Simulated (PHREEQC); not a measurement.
A solution holds 20 mmol/kgw AgNO3 and 59 mmol/kgw Pb(NO3)2, at 20 °C. Closed to the air; pH follows from the charge balance.

All values are PHREEQC results (ion-association model, wateq4f.dat), not measurements.

Task: Give the saturation index SI = log(IAP/K) of Litharge (PbO), Pb(OH)2 (Pb(OH)2), before anything precipitates. Which could form?

Result: Litharge -5.79; Pb(OH)2 -1.20. All of them are undersaturated. (pH 4.51.)

A positive SI says that a solid can form, not how fast.
